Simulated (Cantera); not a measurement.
Source: NASA polynomial tables (part measured, part estimated), evaluated in Cantera. Values are per mole of reaction as written; species without (g) are pure solids or liquids, kept so even where they would boil at 1 bar.

Problem. Between 300 and 2400 K, where is each reaction favourable under standard conditions?
- CO(g) + 2 SiO(g) = 3 O(g) + Si2C(g)
- 3 CO(g) + SiO(g) = 2 CO2(g) + SiC

Solution. 
- CO(g) + 2 SiO(g) = 3 O(g) + Si2C(g): ΔG° is 1563 kJ at 300 K and 1286 kJ at 2400 K; it stays positive (K < 1). ΔH° is 1629 kJ and ΔS° 143 J/K at 2400 K.
- 3 CO(g) + SiO(g) = 2 CO2(g) + SiC: ΔG° is -320 kJ at 300 K and 407 kJ at 2400 K; it changes sign between 300 and 1800 K. ΔH° is -383 kJ and ΔS° -329 J/K at 2400 K.
